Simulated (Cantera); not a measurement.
Predominance diagram of Al at 650 K against the partial pressures of O2 and N2 (log10, bar). Cantera with NASA thermochemical tables; ideal gases at 1 bar, condensed phases pure. Candidates: Al(s), AlN(s), Al2O3(s). Only these pure phases compete in this equilibrium. 

```
log p(N2) \ log p(O2)
        columns: -64, -60, -56, -52, -48, -44, -40, -36, -32, -28, -24, -20, -16, -12, -8, -4, 0
      1  A A A A B B B B B B B B B B B B B
   -1.4  A A A B B B B B B B B B B B B B B
   -3.8  A A A B B B B B B B B B B B B B B
   -6.2  A A B B B B B B B B B B B B B B B
   -8.7  A A B B B B B B B B B B B B B B B
  -11.1  A A B B B B B B B B B B B B B B B
  -13.5  A B B B B B B B B B B B B B B B B
  -15.9  A B B B B B B B B B B B B B B B B
  -18.3  B B B B B B B B B B B B B B B B B
  -20.8  B B B B B B B B B B B B B B B B B
  -23.2  B B B B B B B B B B B B B B B B B
  -25.6  B B B B B B B B B B B B B B B B B
    -28  B B B B B B B B B B B B B B B B B
```

A: AlN(s); B: Al2O3(s).
